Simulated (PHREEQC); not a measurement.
PHREEQC input (ion-association model, phreeqc.dat):

```
SOLUTION 1
  temp 20
  units mol/kgw
  pH 7 charge
  Cl 0.02413
  Sr 0.012
  Na 0.00013
END
```

Output (species under 1e-08 mol/kgw left out):

```
Initial solution 1.

-----------------------------Solution composition------------------------------

	Elements           Molality       Moles

	Cl                2.413e-02   2.413e-02
	Na                1.300e-04   1.300e-04
	Sr                1.200e-02   1.200e-02

----------------------------Description of solution----------------------------

                                       pH  =   7.064      Charge balance
                                       pe  =   4.000
    Specific Conductance (µS/cm,  20°C)  = 2452
                        Density (g/cm³)  =   0.99988
                               Volume (L)  =   1.00203
                        Activity of water  =   0.999
                 Ionic strength (mol/kgw)  =   3.613e-02
                       Mass of water (kg)  =   1.000e+00
                 Total alkalinity (eq/kg)  =  -3.155e-19
                       Temperature (°C)  =  20.00
                  Electrical balance (eq)  =  -5.763e-18
 Percent error, 100*(Cat-|An|)/(Cat+|An|)  =  -0.00
                               Iterations  =   4
                                  Total H  = 1.110124e+02
                                  Total O  = 5.550622e+01

----------------------------Distribution of species----------------------------

                                               Log       Log       Log    mole V
   Species          Molality    Activity  Molality  Activity     Gamma  cm³/mol

   H+              9.945e-08   8.630e-08    -7.002    -7.064    -0.062      0.00
   OH-             9.508e-08   7.928e-08    -7.022    -7.101    -0.079     -4.15
   H2O             5.551e+01   9.994e-01     1.744    -0.000     0.000     18.05
Cl            2.413e-02
   Cl-             2.413e-02   2.017e-02    -1.617    -1.695    -0.078     18.05
Na            1.300e-04
   Na+             1.300e-04   1.097e-04    -3.886    -3.960    -0.074     -1.53
Sr            1.200e-02
   Sr+2            1.200e-02   6.222e-03    -1.921    -2.206    -0.285    -17.27

------------------------------Saturation indices-------------------------------

  Phase               SI** log IAP   log K(293 K,   1 atm)

  H2(g)           -22.17    -25.26   -3.09  H2
  H2O(g)           -1.63     -0.00    1.63  H2O
  Halite           -7.22     -5.65    1.57  NaCl
  O2(g)           -40.66    -43.51   -2.85  O2

**For a gas, SI = log10(fugacity). Fugacity = pressure * phi / 1 atm.
  For ideal gases, phi = 1.
```

No solid was allowed to form. Rows of some solids may be left out of the saturation table. The pe isn't typed and stays at its default of 4, so the indices of metals, sulfur and redox gases mean little.
